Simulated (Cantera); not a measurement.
Cantera with NASA thermochemical tables; ideal gases at 1 bar, condensed phases pure. Values are per mole of reaction as written; species without (g) are pure solids or liquids, kept so even where they would boil at 1 bar.

Question: Between 300 and 2248 K, where is each reaction favourable under standard conditions?
- SrCl2 + F2(g) = 2 Cl(g) + SrF2

Answer: 
- SrCl2 + F2(g) = 2 Cl(g) + SrF2: ΔG° is -174 kJ at 300 K and -356 kJ at 2248 K; it stays negative (K > 1). ΔH° is -127 kJ and ΔS° 102 J/K at 2248 K.
